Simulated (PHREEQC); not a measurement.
Part of a PHREEQC output (ion-association model, phreeqc.dat) (species under 1e-09 mol/kgw left out):

```
Initial solution 1.

-----------------------------Solution composition------------------------------

	Elements           Molality       Moles

	C(4)              1.800e-04   1.800e-04
	Cl                3.600e-01   3.600e-01
	Mg                1.800e-01   1.800e-01
	Na                3.600e-04   3.600e-04

----------------------------Description of solution----------------------------

                                       pH  =   7.680      Charge balance
                                       pe  =   4.000
    Specific Conductance (µS/cm,  57°C)  = 51010
                        Density (g/cm³)  =   0.99868
                               Volume (L)  =   1.01851
                        Activity of water  =   0.991
                 Ionic strength (mol/kgw)  =   5.399e-01
                       Mass of water (kg)  =   1.000e+00
                 Total alkalinity (eq/kg)  =   3.600e-04
                       Total CO2 (mol/kg)  =   1.800e-04
                       Temperature (°C)  =  57.00
                  Electrical balance (eq)  =   7.593e-17
 Percent error, 100*(Cat-|An|)/(Cat+|An|)  =   0.00
                               Iterations  =   7
                                  Total H  = 1.110128e+02
                                  Total O  = 5.550692e+01

----------------------------Distribution of species----------------------------

                                               Log       Log       Log    mole V
   Species          Molality    Activity  Molality  Activity     Gamma  cm³/mol

   OH-             6.358e-06   3.881e-06    -5.197    -5.411    -0.214     -2.41
   H+              2.784e-08   2.091e-08    -7.555    -7.680    -0.124      0.00
   H2O             5.551e+01   9.908e-01     1.744    -0.004     0.000     18.30
C(4)          1.800e-04
   HCO3-           9.223e-05   6.215e-05    -4.035    -4.207    -0.171     27.61
   MgHCO3+         7.053e-05   4.439e-05    -4.152    -4.353    -0.201      6.31
   MgCO3           1.396e-05   1.581e-05    -4.855    -4.801     0.054    -17.10
   CO2             2.245e-06   2.542e-06    -5.649    -5.595     0.054     36.03
   CO3-2           1.017e-06   2.098e-07    -5.993    -6.678    -0.686     -2.86
   NaHCO3          6.604e-09   7.478e-09    -8.180    -8.126     0.054      1.80
   NaCO3-          5.861e-09   4.228e-09    -8.232    -8.374    -0.142      3.79
Cl            3.600e-01
   Cl-             3.600e-01   2.263e-01    -0.444    -0.645    -0.202     18.95
Mg            1.800e-01
   Mg+2            1.798e-01   4.832e-02    -0.745    -1.316    -0.571    -21.42
   MgOH+           1.609e-04   1.130e-04    -3.793    -3.947    -0.154     (0)
   MgHCO3+         7.053e-05   4.439e-05    -4.152    -4.353    -0.201      6.31
   MgCO3           1.396e-05   1.581e-05    -4.855    -4.801     0.054    -17.10
Na            3.600e-04
   Na+             3.600e-04   2.520e-04    -3.444    -3.599    -0.155      0.41
   NaHCO3          6.604e-09   7.478e-09    -8.180    -8.126     0.054      1.80
   NaCO3-          5.861e-09   4.228e-09    -8.232    -8.374    -0.142      3.79

------------------------------Saturation indices-------------------------------

  Phase               SI** log IAP   log K(330 K,   1 atm)

  CO2(g)           -3.83     -5.59   -1.76  CO2
  H2(g)           -23.50    -26.63   -3.14  H2
  H2O(g)           -0.77     -0.00    0.77  H2O
  Halite           -5.84     -4.24    1.59  NaCl
  O2(g)           -26.74    -29.79   -3.06  O2

**For a gas, SI = log10(fugacity). Fugacity = pressure * phi / 1 atm.
  For ideal gases, phi = 1.
```

### Question
What share of the C does its main species hold, and what mean charge does dissolved C carry?

### Answer
HCO3- holds 51 % of the C; over all its species the charge per C is -0.13.

No solid was allowed to form. Constants without temperature data keep their 25 °C values here. Rows of some solids may be left out of the saturation table. The pe isn't typed and stays at its default of 4, so the indices of metals, sulfur and redox gases mean little. Solids whose constants lack an enthalpy keep their 25 °C log K in the table.
